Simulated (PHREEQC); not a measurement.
Part of a PHREEQC output (ion-association model, phreeqc.dat) (species under 1e-09 mol/kgw left out):

```
Initial solution 1.

-----------------------------Solution composition------------------------------

	Elements           Molality       Moles

	Cl                9.300e-04   9.300e-04
	K                 9.300e-04   9.300e-04
	Na                7.800e-03   7.800e-03
	P                 1.400e-03   1.400e-03

----------------------------Description of solution----------------------------

                                       pH  =  11.616      Charge balance
                                       pe  =   4.000
    Specific Conductance (µS/cm,  25°C)  = 1498
                        Density (g/cm³)  =   0.99751
                               Volume (L)  =   1.00296
                        Activity of water  =   1.000
                 Ionic strength (mol/kgw)  =   1.078e-02
                       Mass of water (kg)  =   1.000e+00
                 Total alkalinity (eq/kg)  =   6.400e-03
                       Temperature (°C)  =  25.00
                  Electrical balance (eq)  =  -6.505e-14
 Percent error, 100*(Cat-|An|)/(Cat+|An|)  =  -0.00
                               Iterations  =  10
                                  Total H  = 1.110182e+02
                                  Total O  = 5.551648e+01

----------------------------Distribution of species----------------------------

                                               Log       Log       Log    mole V
   Species          Molality    Activity  Molality  Activity     Gamma  cm³/mol

   OH-             4.661e-03   4.180e-03    -2.331    -2.379    -0.047     -4.03
   H2O             5.551e+01   9.997e-01     1.744    -0.000     0.000     18.07
Cl            9.300e-04
   Cl-             9.300e-04   8.347e-04    -3.032    -3.078    -0.047     18.14
K             9.300e-04
   K+              9.288e-04   8.332e-04    -3.032    -3.079    -0.047      9.07
   KHPO4-          1.246e-06   1.124e-06    -5.904    -5.949    -0.045     38.19
Na            7.800e-03
   Na+             7.790e-03   7.013e-03    -2.108    -2.154    -0.046     -1.37
   NaHPO4-         1.049e-05   9.462e-06    -4.979    -5.024    -0.045     34.24
P             1.400e-03
   HPO4-2          1.050e-03   6.920e-04    -2.979    -3.160    -0.181      6.98
   PO4-3           3.385e-04   1.289e-04    -3.470    -3.890    -0.419    -22.64
   NaHPO4-         1.049e-05   9.462e-06    -4.979    -5.024    -0.045     34.24
   KHPO4-          1.246e-06   1.124e-06    -5.904    -5.949    -0.045     38.19
   H2PO4-          2.990e-08   2.698e-08    -7.524    -7.569    -0.045     33.29

------------------------------Saturation indices-------------------------------

  Phase               SI** log IAP   log K(298 K,   1 atm)

  H2(g)           -31.28    -34.38   -3.10  H2
  H2O(g)           -1.50     -0.00    1.50  H2O
  Halite           -6.80     -5.23    1.57  NaCl
  O2(g)           -20.72    -23.62   -2.89  O2
  Sylvite          -7.06     -6.16    0.90  KCl

**For a gas, SI = log10(fugacity). Fugacity = pressure * phi / 1 atm.
  For ideal gases, phi = 1.
```

### Question
What share of the P does its main species hold, and what mean charge does dissolved P carry?

### Answer
HPO4-2 holds 75 % of the P; over all its species the charge per P is -2.23.

Precipitation was switched off in this run. Rows of some solids may be left out of the saturation table. The pe isn't typed and stays at its default of 4, so the indices of metals, sulfur and redox gases mean little.
